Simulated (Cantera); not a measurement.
A counterflow diffusion flame at 1.00 bar, nozzles 20 mm apart: fuel side C2H6 = 1 (molar parts) at 498 K, oxidiser side O2 : N2 = 0.24 : 0.76 (molar parts) at 375 K, fuel mass flux 0.75 times the oxidiser's; mixture-averaged transport, no radiation.

Detailed kinetics in Cantera: GRI-Mech 3.0 (53 species, 325 reactions). GRI-Mech 3.0 has no aromatics or soot, which form on the fuel side of real flames. The maximum strain rate includes the flame's own expansion and is several times the mean.

x: mole fraction; the columns are a selection and need not sum to one.

```json
[
 {"oxidiser flux (kg/m²/s)": "0.25", "max strain (1/s)": "187", "mean strain (1/s)": "26.4", "T max (K)": "2196", "peak x OH": "0.0102", "peak x H": "0.00512", "peak x NO": "0.000356", "peak x CO": "0.0788", "peak x C2H2": "0.0482"},
 {"oxidiser flux (kg/m²/s)": "0.35", "max strain (1/s)": "252", "mean strain (1/s)": "36.9", "T max (K)": "2173", "peak x OH": "0.0102", "peak x H": "0.00546", "peak x NO": "0.000330", "peak x CO": "0.0780", "peak x C2H2": "0.0465"},
 {"oxidiser flux (kg/m²/s)": "0.48", "max strain (1/s)": "333", "mean strain (1/s)": "50.6", "T max (K)": "2153", "peak x OH": "0.0102", "peak x H": "0.00578", "peak x NO": "0.000308", "peak x CO": "0.0773", "peak x C2H2": "0.0449"},
 {"oxidiser flux (kg/m²/s)": "0.67", "max strain (1/s)": "449", "mean strain (1/s)": "70.7", "T max (K)": "2133", "peak x OH": "0.0101", "peak x H": "0.00614", "peak x NO": "0.000285", "peak x CO": "0.0766", "peak x C2H2": "0.0431"},
 {"oxidiser flux (kg/m²/s)": "0.94", "max strain (1/s)": "___", "mean strain (1/s)": "99.1", "T max (K)": "2115", "peak x OH": "0.0101", "peak x H": "0.00652", "peak x NO": "___", "peak x CO": "0.0762", "peak x C2H2": "0.0414"},
 {"oxidiser flux (kg/m²/s)": "1.3", "max strain (1/s)": "813", "mean strain (1/s)": "137", "T max (K)": "2096", "peak x OH": "0.00995", "peak x H": "0.00684", "peak x NO": "0.000236", "peak x CO": "0.0758", "peak x C2H2": "0.0395"},
 {"oxidiser flux (kg/m²/s)": "1.8", "max strain (1/s)": "___", "mean strain (1/s)": "190", "T max (K)": "2073", "peak x OH": "0.00970", "peak x H": "0.00711", "peak x NO": "___", "peak x CO": "0.0754", "peak x C2H2": "0.0374"},
 {"oxidiser flux (kg/m²/s)": "2.5", "max strain (1/s)": "1460", "mean strain (1/s)": "264", "T max (K)": "2048", "peak x OH": "0.00935", "peak x H": "0.00731", "peak x NO": "0.000176", "peak x CO": "0.0753", "peak x C2H2": "0.0349"},
 {"oxidiser flux (kg/m²/s)": "3.5", "max strain (1/s)": "1970", "mean strain (1/s)": "369", "T max (K)": "2019", "peak x OH": "0.00887", "peak x H": "0.00742", "peak x NO": "0.000142", "peak x CO": "0.0757", "peak x C2H2": "0.0319"},
 {"oxidiser flux (kg/m²/s)": "4.9", "max strain (1/s)": "2660", "mean strain (1/s)": "517", "T max (K)": "1987", "peak x OH": "0.00826", "peak x H": "0.00738", "peak x NO": "0.000107", "peak x CO": "0.0766", "peak x C2H2": "0.0283"}
]
```

Q: Complete the blanks.

A: 
- 0.94, max strain (1/s): 608
- 0.94, peak x NO: 0.000262
- 1.8, max strain (1/s): 1090
- 1.8, peak x NO: 0.000207
